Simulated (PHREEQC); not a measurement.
PHREEQC input (ion-association model, phreeqc.dat):

```
SOLUTION 1
  temp 50
  units mmol/kgw
  pH 7 charge
  S(6) 3
  Zn 0.3
END
```

Output:

```
Initial solution 1.

-----------------------------Solution composition------------------------------

	Elements           Molality       Moles

	S(6)              3.000e-03   3.000e-03
	Zn                3.000e-04   3.000e-04

----------------------------Description of solution----------------------------

                                       pH  =   2.395      Charge balance
                                       pe  =   4.000
    Specific Conductance (µS/cm,  50°C)  = 2889
                        Density (g/cm³)  =   0.98827
                               Volume (L)  =   1.01218
                        Activity of water  =   1.000
                 Ionic strength (mol/kgw)  =   6.988e-03
                       Mass of water (kg)  =   1.000e+00
                 Total alkalinity (eq/kg)  =  -5.400e-03
                       Temperature (°C)  =  50.00
                  Electrical balance (eq)  =   1.790e-11
 Percent error, 100*(Cat-|An|)/(Cat+|An|)  =   0.00
                               Iterations  =   8
                                  Total H  = 1.110178e+02
                                  Total O  = 5.551822e+01

----------------------------Distribution of species----------------------------

                                               Log       Log       Log    mole V
   Species          Molality    Activity  Molality  Activity     Gamma  cm³/mol

   H+              4.368e-03   4.023e-03    -2.360    -2.395    -0.036      0.00
   OH-             1.494e-11   1.360e-11   -10.826   -10.866    -0.041     -3.73
   H2O             5.551e+01   9.999e-01     1.744    -0.000     0.000     18.23
H(0)          1.819e-16
   H2              9.093e-17   9.107e-17   -16.041   -16.041     0.001     28.59
O(0)          0.000e+00
   O2              0.000e+00   0.000e+00   -52.856   -52.855     0.001     31.92
S(6)          3.000e-03
   SO4-2           1.905e-03   1.327e-03    -2.720    -2.877    -0.157     16.31
   HSO4-           1.032e-03   9.407e-04    -2.986    -3.027    -0.040     41.32
   ZnSO4           6.143e-05   6.153e-05    -4.212    -4.211     0.001     18.77
   Zn(SO4)2-2      8.039e-07   5.555e-07    -6.095    -6.255    -0.160      2.61
Zn            3.000e-04
   Zn+2            2.378e-04   1.657e-04    -3.624    -3.781    -0.157    -26.69
   ZnSO4           6.143e-05   6.153e-05    -4.212    -4.211     0.001     18.77
   Zn(SO4)2-2      8.039e-07   5.555e-07    -6.095    -6.255    -0.160      2.61
   ZnOH+           2.848e-10   2.597e-10    -9.545    -9.586    -0.040     (0)
   Zn(OH)2         1.286e-16   1.288e-16   -15.891   -15.890     0.001     (0)
   Zn(OH)3-        1.110e-25   1.012e-25   -24.955   -24.995    -0.040     (0)
   Zn(OH)4-2       5.770e-36   3.988e-36   -35.239   -35.399    -0.160     (0)

------------------------------Saturation indices-------------------------------

  Phase               SI** log IAP   log K(323 K,   1 atm)

  H2(g)           -12.90    -16.04   -3.14  H2
  H2O(g)           -0.92     -0.00    0.92  H2O
  O2(g)           -49.82    -52.85   -3.03  O2
  Zn(OH)2(e)      -10.49      1.01   11.50  Zn(OH)2

**For a gas, SI = log10(fugacity). Fugacity = pressure * phi / 1 atm.
  For ideal gases, phi = 1.
```

This is a speciation only: nothing precipitates in the calculation. Species that the database lacks are ignored. Away from 25 °C the constants follow the database's enthalpies or fits; those with neither stay at their 25 °C values. Rows of some solids may be left out of the saturation table. The pe isn't typed and stays at its default of 4, so the indices of metals, sulfur and redox gases mean little. Solids whose constants lack an enthalpy keep their 25 °C log K in the table.
